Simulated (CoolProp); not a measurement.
A single-stage vapour-compression cycle with the fluid: evaporating at 280.15 K (dew point), condensing at 320.15 K (bubble point), superheat 5 K, subcooling 2 K, compressor efficiency 0.6, no pressure losses. The same conditions are run with several fluids, on thermodynamics alone (safety and materials aside).

Model: reference Helmholtz-energy equation of state of each fluid (1-butene: Lemmon 2005; the fluoroketone C6F12O (FK-5-1-12): McLinden 2015; R410A: Lemmon 2003; n-perfluoropentane: Gao 2022; R245fa: Akasaka 2015; R1123: Akasaka 2020), in CoolProp. Blends and air are pseudo-pure fits.

| fluid | cooling COP | pressure ratio | discharge temperature (K) | refrigerating effect (kJ/kg) | volumetric capacity (kJ/m³) |
|---|---|---|---|---|---|
| 1-butene | 3.61 | 3.33 | 343.2 | 299 | 1240 |
| the fluoroketone C6F12O (FK-5-1-12) | 3.14 | 5.30 | 320.2 | 62.0 | 150 |
| R410A | 3.10 | 2.89 | 357.3 | 154 | 5650 |
| n-perfluoropentane | 3.15 | 4.50 | 320.2 | 60.9 | 314 |
| R245fa | 3.59 | 4.32 | 338.1 | 155 | 657 |
| R1123 | 2.74 | 2.67 | 346.9 | 103 | 5930 |

The compression ends wet for: the fluoroketone C6F12O (FK-5-1-12); n-perfluoropentane.
